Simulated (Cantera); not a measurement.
## Reactions in the system H-O-V

Standard-state values (1 bar) from the NASA 1993 polynomials, evaluated with Cantera. Values are per mole of reaction as written; species without (g) are pure solids or liquids, kept so even where they would boil at 1 bar. VO: taken at fixed stoichiometry.

V2O4 + 2 H(g) → 2 OH(g) + 2 VO

```tsv
T (K)	ΔH° (kJ)	ΔS° (J/K)	ΔG° (kJ)	log10 K	condensed phases
300	206.3	112.6	172.5	-30.04	V2O4(s), VO(s)
1950	55.5	-10.2	75.3	-2.02	V2O4(l), VO(s)
2100	158.3	39.6	75.1	-1.87	V2O4(l), VO(l)
2250	149.4	35.5	69.5	-1.61	V2O4(l), VO(l)
2400	140.7	31.8	64.4	-1.40	V2O4(l), VO(l)
2550	132.1	28.3	59.9	-1.23	V2O4(l), VO(l)
2700	123.5	25.0	55.9	-1.08	V2O4(l), VO(l)
2850	115.1	22.0	52.4	-0.96	V2O4(l), VO(l)
```
